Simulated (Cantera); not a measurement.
Charge: 1 mol SiC, 0.39 mol CO₂, 240 mol N₂, equilibrated at 1327 °C and 750 Torr.

Cantera equilibrium calculation (NASA polynomials, part measured and part estimated; ideal gas, pure solids and liquids). Candidate condensed phases: C, Si, SiC, SiO₂, Si₂N₂O, Si₃N₄; 34 gas species. The numbers say what is thermodynamically allowed, not how fast it happens.

Base state: N₂ 0.999, CO 0.00117 (mole fractions); condensed: C(graphite) + Si₂N₂O(s).

Task: What changes in the equilibrium state with this change: temperature from 1327 °C to 1800 °C?

Result: 
```
species            before     after
----------------  -------  --------
N₂                  0.999     0.997
CO                0.00117   0.00246
SiO               9.01e-7  0.000782
Si                  <1e-9   3.82e-5
C(graphite), mol     1.11         0
Si₂N₂O(s), mol      0.500         0
SiC(s), mol             0     0.798
```
